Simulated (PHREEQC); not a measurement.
PHREEQC input (Pitzer model, pitzer.dat):

```
SOLUTION 1
  temp 80
  units mol/kgw
  pH 7 charge
  S(6) 1.4
  Cl 2.438
  K 2.3
  Mg 0.069
END
```

Output:

```
Initial solution 1.

-----------------------------Solution composition------------------------------

	Elements           Molality       Moles

	Cl                2.438e+00   2.438e+00
	K                 2.300e+00   2.300e+00
	Mg                6.900e-02   6.900e-02
	S(6)              1.400e+00   1.400e+00

----------------------------Description of solution----------------------------

                                       pH  =  -0.477      Charge balance
                                       pe  =   4.000
    Specific Conductance (µS/cm,  80°C)  = 866755
                        Density (g/cm³)  =   1.13048
                               Volume (L)  =   1.16353
                        Activity of water  =   0.860
                 Ionic strength (mol/kgw)  =   3.984e+00
                       Mass of water (kg)  =   1.000e+00
                 Total alkalinity (eq/kg)  =  -2.800e+00
                       Temperature (°C)  =  80.00
                  Electrical balance (eq)  =  -1.189e-11
 Percent error, 100*(Cat-|An|)/(Cat+|An|)  =  -0.00
                               Iterations  =  21
                         Gamma iterations  =   5
                      Osmotic coefficient  =   1.09639
                         Density of water  =   0.97179
                                  Total H  = 1.138124e+02
                                  Total O  = 6.110622e+01

----------------------------Distribution of species----------------------------

                                                    MacInnes  MacInnes
                                MacInnes       Log       Log       Log    mole V
   Species          Molality    Activity  Molality  Activity     Gamma  cm³/mol

   H+              1.439e+00   3.002e+00     0.158     0.477     0.320      0.00
   OH-             2.174e-13   7.383e-14   -12.663   -13.132    -0.469      2.85
   H2O             5.551e+01   8.598e-01     1.744    -0.066     0.000     18.54
Cl            2.438e+00
   Cl-             2.438e+00   1.427e+00     0.387     0.154    -0.233     19.85
K             2.300e+00
   K+              2.300e+00   1.407e+00     0.362     0.148    -0.213     11.78
Mg            6.900e-02
   Mg+2            6.900e-02   5.010e-02    -1.161    -1.300    -0.139    -20.43
   MgOH+           2.130e-12   1.282e-12   -11.672   -11.892    -0.220     (0)
S(6)          1.400e+00
   HSO4-           1.361e+00   6.631e-01     0.134    -0.178    -0.312     43.72
   SO4-2           3.857e-02   4.441e-04    -1.414    -3.352    -1.939     23.69

------------------------------Saturation indices-------------------------------

  Phase               SI** log IAP   log K(353 K,   1 atm)

  Arcanite         -1.57     -3.06   -1.49  K2SO4
  Bischofite       -5.30     -1.39    3.92  MgCl2:6H2O
  Brucite         -17.24    -27.56  -10.33  Mg(OH)2
  Carnallite       -5.41     -1.08    4.33  KMgCl3:6H2O
  Epsomite         -3.54     -5.11   -1.57  MgSO4:7H2O
  H2O(g)           -0.40     -0.07    0.33  H2O
  Hexahydrite      -3.32     -5.05   -1.72  MgSO4:6H2O
  Kainite          -4.35     -4.55   -0.19  KMgClSO4:3H2O
  Kieserite        -3.21     -4.72   -1.51  MgSO4:H2O
  Leonhardite      -4.03     -4.92   -0.89  MgSO4:4H2O
  Leonite          -3.99     -7.97   -3.98  K2Mg(SO4)2:4H2O
  MgCl2_2H2O      -11.81     -1.12   10.69  MgCl2:2H2O
  MgCl2_4H2O       -7.12     -1.25    5.87  MgCl2:4H2O
  Misenite         -8.61    -19.42  -10.81  K8H6(SO4)7
  Pentahydrite     -3.70     -4.98   -1.28  MgSO4:5H2O
  Schoenite        -3.77     -8.10   -4.33  K2Mg(SO4)2:6H2O
  Sylvite          -0.97      0.30    1.27  KCl

**For a gas, SI = log10(fugacity). Fugacity = pressure * phi / 1 atm.
  For ideal gases, phi = 1.
```

No solid was allowed to form. In brines, pH and single-ion activities rest on the MacInnes convention. Constants without temperature data keep their 25 °C values here. Rows of some solids may be left out of the saturation table. The pe isn't typed and stays at its default of 4, so the indices of metals, sulfur and redox gases mean little. Solids whose constants lack an enthalpy keep their 25 °C log K in the table.
